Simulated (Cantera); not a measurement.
Cantera with NASA thermochemical tables; ideal gases at 1 bar, condensed phases pure. Values are per mole of reaction as written; species without (g) are pure solids or liquids, kept so even where they would boil at 1 bar.

Problem. Between 523 and 1273 K, where is each reaction favourable under standard conditions?
- 2 Cs(g) + 2 H(g) + O2(g) → 2 CsOH
- O(g) + H2O(g) + 2 Cs(g) → 2 CsOH

Solution. 
- 2 Cs(g) + 2 H(g) + O2(g) → 2 CsOH: ΔG° is -1118 kJ at 523 K and -745 kJ at 1273 K; it stays negative (K > 1). ΔH° is -1355 kJ and ΔS° -479 J/K at 1273 K.
- O(g) + H2O(g) + 2 Cs(g) → 2 CsOH: ΔG° is -735 kJ at 523 K and -438 kJ at 1273 K; it stays negative (K > 1). ΔH° is -912 kJ and ΔS° -373 J/K at 1273 K.
